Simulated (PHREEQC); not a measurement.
PHREEQC input (ion-association model, phreeqc.dat):

```
SOLUTION 1
  temp 53
  units mol/kgw
  pH 7 charge
  Cl 0.00063
  S(6) 0.0001244
  Mn(2) 0.00012
  Na 8.8e-06
END
```

Output (species under 1e-10 mol/kgw left out):

```
Initial solution 1.

-----------------------------Solution composition------------------------------

	Elements           Molality       Moles

	Cl                6.300e-04   6.300e-04
	Mn(2)             1.200e-04   1.200e-04
	Na                8.800e-06   8.800e-06
	S(6)              1.244e-04   1.244e-04

----------------------------Description of solution----------------------------

                                       pH  =   3.225      Charge balance
                                       pe  =   4.000
    Specific Conductance (µS/cm,  53°C)  = 490
                        Density (g/cm³)  =   0.98667
                               Volume (L)  =   1.01355
                        Activity of water  =   1.000
                 Ionic strength (mol/kgw)  =   1.089e-03
                       Mass of water (kg)  =   1.000e+00
                 Total alkalinity (eq/kg)  =  -6.300e-04
                       Temperature (°C)  =  53.00
                  Electrical balance (eq)  =   1.615e-13
 Percent error, 100*(Cat-|An|)/(Cat+|An|)  =   0.00
                               Iterations  =   6
                                  Total H  = 1.110131e+02
                                  Total O  = 5.550671e+01

----------------------------Distribution of species----------------------------

                                               Log       Log       Log    mole V
   Species          Molality    Activity  Molality  Activity     Gamma  cm³/mol

   H+              6.188e-04   5.962e-04    -3.208    -3.225    -0.016      0.00
   OH-             1.139e-10   1.095e-10    -9.944    -9.961    -0.017     -3.83
   H2O             5.551e+01   1.000e+00     1.744    -0.000     0.000     18.26
Cl            6.300e-04
   Cl-             6.297e-04   6.055e-04    -3.201    -3.218    -0.017     18.19
   MnCl+           2.573e-07   2.475e-07    -6.590    -6.606    -0.017      0.77
Mn(2)         1.200e-04
   Mn+2            1.170e-04   1.004e-04    -3.932    -3.998    -0.067    -21.05
   MnSO4           2.750e-06   2.751e-06    -5.561    -5.560     0.000     13.71
   MnCl+           2.573e-07   2.475e-07    -6.590    -6.606    -0.017      0.77
Na            8.800e-06
   Na+             8.795e-06   8.459e-06    -5.056    -5.073    -0.017     -0.44
   NaSO4-          4.903e-09   4.718e-09    -8.310    -8.326    -0.017     12.07
S(6)          1.244e-04
   SO4-2           1.105e-04   9.460e-05    -3.957    -4.024    -0.067     16.08
   HSO4-           1.117e-05   1.074e-05    -4.952    -4.969    -0.017     41.31
   MnSO4           2.750e-06   2.751e-06    -5.561    -5.560     0.000     13.71
   NaSO4-          4.903e-09   4.718e-09    -8.310    -8.326    -0.017     12.07

------------------------------Saturation indices-------------------------------

  Phase               SI** log IAP   log K(326 K,   1 atm)

  H2(g)           -14.57    -17.71   -3.14  H2
  H2O(g)           -0.85     -0.00    0.85  H2O
  Halite           -9.88     -8.29    1.59  NaCl
  Hausmannite     -32.90     21.80   54.70  Mn3O4
  Manganite       -15.66      9.68   25.34  MnOOH
  O2(g)           -45.66    -48.70   -3.04  O2
  Pyrochroite     -12.75      2.45   15.20  Mn(OH)2
  Pyrolusite      -20.38     16.90   37.28  MnO2:H2O

**For a gas, SI = log10(fugacity). Fugacity = pressure * phi / 1 atm.
  For ideal gases, phi = 1.
```

No solid was allowed to form. Species that the database lacks are ignored. Constants without temperature data keep their 25 °C values here. Rows of some solids may be left out of the saturation table. The pe isn't typed and stays at its default of 4, so the indices of metals, sulfur and redox gases mean little. Solids whose constants lack an enthalpy keep their 25 °C log K in the table.
